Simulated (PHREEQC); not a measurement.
PHREEQC input (ion-association model, wateq4f.dat):

```
SOLUTION 1
  temp 40
  units mmol/kgw
  pH 7 charge
  S(-2) 17
  Na 34.093
  Cl 0.166
  Zn 0.083
END
```

Output (species under 1e-12 mol/kgw left out):

```
Initial solution 1.

-----------------------------Solution composition------------------------------

	Elements           Molality       Moles

	Cl                1.660e-04   1.660e-04
	Na                3.409e-02   3.409e-02
	S(-2)             1.700e-02   1.700e-02
	Zn                8.300e-05   8.300e-05

----------------------------Description of solution----------------------------

                                       pH  =  11.609      Charge balance
                                       pe  =   4.000
                        Activity of water  =   0.999
                 Ionic strength (mol/kgw)  =   3.711e-02
                       Mass of water (kg)  =   1.000e+00
                 Total alkalinity (eq/kg)  =   3.409e-02
                       Temperature (°C)  =  40.00
                  Electrical balance (eq)  =  -1.717e-10
 Percent error, 100*(Cat-|An|)/(Cat+|An|)  =  -0.00
                               Iterations  =  13
                                  Total H  = 1.110405e+02
                                  Total O  = 5.552029e+01

----------------------------Distribution of species----------------------------

                                               Log       Log       Log    mole V
   Species          Molality    Activity  Molality  Activity     Gamma  cm³/mol

   OH-             1.407e-02   1.164e-02    -1.852    -1.934    -0.083     (0)
   H+              2.849e-12   2.458e-12   -11.545   -11.609    -0.064      0.00
   H2O             5.551e+01   9.989e-01     1.744    -0.000     0.000     18.16
Cl            1.660e-04
   Cl-             1.660e-04   1.374e-04    -3.780    -3.862    -0.082     (0)
Na            3.409e-02
   Na+             3.409e-02   2.851e-02    -1.467    -1.545    -0.078     (0)
S(-2)         1.700e-02
   HS-             1.380e-02   1.141e-02    -1.860    -1.943    -0.083     (0)
   S-2             3.019e-03   1.492e-03    -2.520    -2.826    -0.306     (0)
   Zn(HS)2         6.919e-05   6.979e-05    -4.160    -4.156     0.004     (0)
   Zn(HS)3-        1.380e-05   1.151e-05    -4.860    -4.939    -0.079     (0)
   H2S             1.648e-07   1.662e-07    -6.783    -6.779     0.004     (0)
Zn            8.300e-05
   Zn(HS)2         6.919e-05   6.979e-05    -4.160    -4.156     0.004     (0)
   Zn(HS)3-        1.380e-05   1.151e-05    -4.860    -4.939    -0.079     (0)
   Zn(OH)3-        1.971e-09   1.644e-09    -8.705    -8.784    -0.079     (0)
   Zn(OH)2         1.268e-09   1.279e-09    -8.897    -8.893     0.004     (0)
   Zn(OH)4-2       2.189e-10   1.059e-10    -9.660    -9.975    -0.315     (0)

------------------------------Saturation indices-------------------------------

  Phase               SI** log IAP   log K(313 K,   1 atm)

  H2(g)           -31.22    -34.43   -3.21  H2
  H2O(g)           -1.14     -0.00    1.14  H2O
  H2S(g)           -5.62     -6.78   -1.16  H2S
  Halite           -7.02     -5.41    1.61  NaCl
  O2(g)           -15.93    -18.91   -2.98  O2
  Sphalerite        5.78     -5.54  -11.33  ZnS
  Sulfur           19.92      5.17  -14.75  S
  Wurtzite          3.96     -5.54   -9.50  ZnS
  Zincite(c)       -2.37      8.01   10.37  ZnO
  Zn(OH)2-a        -4.44      8.01   12.45  Zn(OH)2
  Zn(OH)2-b        -3.74      8.01   11.75  Zn(OH)2
  Zn(OH)2-c        -4.19      8.01   12.20  Zn(OH)2
  Zn(OH)2-e        -3.49      8.01   11.50  Zn(OH)2
  Zn(OH)2-g        -3.70      8.01   11.71  Zn(OH)2
  Zn2(OH)3Cl      -14.66      0.54   15.20  Zn2(OH)3Cl
  Zn5(OH)8Cl2     -29.41      9.09   38.50  Zn5(OH)8Cl2
  ZnCl2           -29.35    -22.93    6.42  ZnCl2
  ZnMetal         -47.68    -23.21   24.47  Zn
  ZnO(a)           -3.30      8.01   11.31  ZnO
  ZnS(a)            3.38     -5.54   -8.92  ZnS

**For a gas, SI = log10(fugacity). Fugacity = pressure * phi / 1 atm.
  For ideal gases, phi = 1.
```

No solid was allowed to form. The solution is supersaturated, for example in ZnS(a), Sphalerite (slow to form), so a real one may precipitate; this is no full list. Complexes and solids missing from the database can't appear. With this much S-2 the pH rests on the database's HS-/S-2 constant; if that pK is higher, the solution is more alkaline. Away from 25 °C the constants follow the database's enthalpies or fits; those with neither stay at their 25 °C values. The database's pK near 12.9 for HS-/S-2 is now thought far too low, so its S-2 is overstated. The polysulfide entries of wateq4f.dat were taken out for this run. Rows of some solids may be left out of the saturation table. The pe isn't typed and stays at its default of 4, so the indices of metals, sulfur and redox gases mean little. Solids whose constants lack an enthalpy keep their 25 °C log K in the table.
